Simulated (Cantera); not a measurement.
A perfectly stirred reactor is fed with C₂H₄ : O₂ : N₂ = 1 : 7.14 : 26.9 (molar parts), at 1000000 Pa; it is adiabatic with a 550 K inlet, and is followed from long to short residence time, starting on the burning branch (τ in s: 0.081, 0.037, 0.017, 0.0074, 0.0034, 0.0015, 0.00068, 0.00031, 0.00014, 6.2e-05).

Cantera simulation using GRI-Mech 3.0 (53 species, 325 reactions); the numbers are that mechanism's predictions, not measurements. GRI-Mech 3.0 was tuned for natural gas; its chemistry of ethylene as a main component is partial and can be far from experiment.

### Question
What does this change do: N2 26.9 to 39 parts?

### Answer
```
quantity                                                                        before                               after
------------------------------------------------  ------------------------------------  ----------------------------------
blow-out, bracketed by the residence times tried  burning at 0.680 ms, out at 0.310 ms  burning at 7.40 ms, out at 3.40 ms
x(C₂H₄) at τ = 81.0 ms                                                         5.69e-6                             3.56e-5
x(O₂) at τ = 81.0 ms                                                             0.118                              0.0883
x(CO) at τ = 81.0 ms                                                          0.000150                            0.000761
x(C₂H₆) at τ = 81.0 ms                                                        9.62e-12                             3.67e-9
x(H) at τ = 81.0 ms                                                            2.14e-7                             1.33e-7
x(C₂H₄) at τ = 1.50 ms                                                         8.39e-5                              0.0212
x(O₂) at τ = 1.50 ms                                                             0.120                               0.151
x(CO) at τ = 1.50 ms                                                           0.00284                              <1e-12
x(C₂H₆) at τ = 1.50 ms                                                         5.67e-9                              <1e-12
x(H) at τ = 1.50 ms                                                            8.04e-6                              <1e-12
```
